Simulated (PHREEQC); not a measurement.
Copper plating or etch bath: speciation

Consider water at 60 °C with 0.0052 mol CuCl2, 1 mol HNO3 and 0.00017 mol FeCl3 per kg of water. It is in equilibrium with CO2 at log p = -1 (atm). Otherwise closed; pH follows from the charge balance.

Equilibrium calculation in PHREEQC: ion-association model, phreeqc.dat.

Task: Give the saturation index SI = log(IAP/K) of Goethite (FeOOH), Hematite (Fe2O3), before anything precipitates. Which could form?

Result: Goethite -2.59; Hematite -3.01. All of them are undersaturated. (pH 0.14.)

Caution: at this ionic strength the ion-association model is outside its range; a Pitzer model would be the better tool where its parameters exist. Constants without temperature data keep their 25 °C values here.

A positive SI says that a solid can form, not how fast.
